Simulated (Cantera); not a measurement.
Source: NASA polynomial tables (part measured, part estimated), evaluated in Cantera. Values are per mole of reaction as written; species without (g) are pure solids or liquids, kept so even where they would boil at 1 bar. NbO: taken at fixed stoichiometry.

Question: Between 300 and 1100 K, where is each reaction favourable under standard conditions?
- 2 N₂(g) + NbO₂(g) = Nb + 2 N₂O(g)
- NbO₂(g) = NbO + O(g)

Answer: 
- 2 N₂(g) + NbO₂(g) = Nb + 2 N₂O(g): ΔG° is 417 kJ at 300 K and 556 kJ at 1100 K; it stays positive (K < 1). ΔH° is 373 kJ and ΔS° -167 J/K at 1100 K.
- NbO₂(g) = NbO + O(g): ΔG° is 49 kJ at 300 K and 91 kJ at 1100 K; it stays positive (K < 1). ΔH° is 43 kJ and ΔS° -44 J/K at 1100 K.
